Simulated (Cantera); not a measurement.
A Cantera script and what it prints.

```python
import numpy as np
import cantera as ct

gas_names = """
    C CCL CCL2 CCL3 CCL4 CH CHCL CHCL3 CH2 CH2CL2 CH3 CH3CL CH4 C2 C2CL2 C2CL4 C2CL6 C2H C2HCL
    C2H2,acetylene C2H2,vinylidene C2H3,vinyl C2H4 C2H5 C2H6 C3 C3H3,propargyl C3H4,allene C3H4,propyne
    C3H4,cyclo- C3H5,allyl C3H6,propylene C3H6,cyclo- C3H7,n-propyl C3H7,i-propyl C3H8 C4 C4H2
    C4H4,1,3-cyclo- C4H6,butadiene C4H6,2-butyne C4H6,cyclo- C4H8,1-butene C4H8,cis2-buten
    C4H8,tr2-butene C4H8,isobutene C4H8,cyclo- C4H9,n-butyl C4H9,i-butyl C4H9,s-butyl C4H9,t-butyl
    C4H10,isobutane C4H10,n-butane C5 C5H6,1,3cyclo- C5H8,cyclo- C5H10,1-pentene C5H10,cyclo-
    C5H11,pentyl C5H11,t-pentyl C5H12,n-pentane C5H12,i-pentane CH3C(CH3)2CH3 C6H2 C6H5,phenyl C6H6
    C6H10,cyclo- C6H12,1-hexene C6H12,cyclo- C6H13,n-hexyl C7H7,benzyl C7H8 C7H14,1-heptene
    C7H15,n-heptyl C7H16,n-heptane C8H8,styrene C8H10,ethylbenz C8H16,1-octene C8H17,n-octyl
    C8H18,isooctane C8H18,n-octane C9H19,n-nonyl C10H8,naphthale C10H21,n-decyl C12H9,o-bipheny
    C12H10,bipheny CL CL2 H HCL H2
""".split()
cond_names = """
    C(gr) C6H6(L) C7H8(L) C8H18(L),n-octa
""".split()


def load(file, names, dense=False):
    # The tables refer to 1 bar. Condensed volumes are neglected.
    table = {s.name: s for s in ct.Species.list_from_file(file)}
    out = []
    for n in names:
        d = dict(table[n].input_data)
        d["thermo"] = dict(d["thermo"], **{"reference-pressure": 1e5})
        if dense:
            d["equation-of-state"] = {"model": "constant-volume", "density": "1e6 g/cm^3"}
        out.append(ct.Species.from_dict(d))
    return out


gas = ct.Solution(thermo="ideal-gas", species=load("nasa_gas.yaml", gas_names))
cond = {s.name: ct.Solution(thermo="fixed-stoichiometry", species=[s], name=s.name)
        for s in load("nasa_condensed.yaml", cond_names, dense=True)}
atoms = {
    'CCl4': {'C': 1, 'CL': 4},
    'H2': {'H': 2},
}
top_T = {'C(gr)': 4500}  # K; cautious upper limits of use, not melting points


def equilibrate(T, P, feed):
    n = {}
    for name, mol in feed.items():
        for a, k in atoms[name].items():
            n[a] = n.get(a, 0.0) + k * mol
    gas.TPX = T, P, n
    mass = sum(n.values()) * gas.mean_molecular_weight
    gas.equilibrate("TP")
    valid = [c for c in cond.values() if c.min_temp <= T <= top_T.get(c.name, c.max_temp)]
    mix = ct.Mixture([(gas, mass / gas.mean_molecular_weight)] + [(c, 0.0) for c in valid])
    mix.T, mix.P = T, P
    mix.equilibrate("TP", solver="vcs", rtol=1e-11, max_steps=5000)
    return mix


results = []
T = 2025  # K
P = 14  # Pa
for m in [0.4, 1.1, 1.8, 2.6, 3.3, 4, 4.7, 5.5]:
    feed = {'CCl4': 1, 'H2': m}  # mol
    mix = equilibrate(T, P, feed)
    results.append((T, P, feed, dict(zip(mix.species_names, mix.species_moles))))

top = {s: max(r[3][s] / sum(r[3][g] for g in gas_names) for r in results) for s in gas_names}
cols = sorted((s for s in top if top[s] > 0.001), key=lambda s: -top[s])[:7]
seen = [c for c in cond_names if any(r[3].get(c, 0) > 1e-12 for r in results)]
print("log10 of partial pressures in bar; condensed amounts in mol")
print(f"{'n(H2)':>10s}" + "".join(f"{s[:9]:>10s}" for s in cols + seen))
for T, P, feed, n in results:
    ng = sum(n[g] for g in gas_names)
    print(f"{feed['H2']:10.4g}" + "".join(f"{np.log10(max(n[s] / ng * P / 1e5, 1e-99)):10.3f}" for s in cols)
          + "".join(f"{n.get(c, 0):10.4g}" for c in seen))
```

Result:

```
log10 of partial pressures in bar; condensed amounts in mol
     n(H2)        CL       HCL        H2         H     C(gr)
       0.4    -3.950    -4.569    -6.929    -6.180         1
       1.1    -4.170    -4.170    -5.691    -5.561    0.9999
       1.8    -4.414    -4.069    -4.999    -5.215    0.9994
       2.6    -4.613    -4.082    -4.628    -5.030    0.9984
       3.3    -4.732    -4.120    -4.465    -4.948    0.9973
         4    -4.823    -4.161    -4.365    -4.898    0.9962
       4.7    -4.897    -4.200    -4.296    -4.864    0.9951
       5.5    -4.968    -4.243    -4.241    -4.836    0.9938
```

Method: chemical equilibrium by Gibbs-energy minimisation in Cantera with the NASA 1993 tables (ideal gas, pure condensed phases).
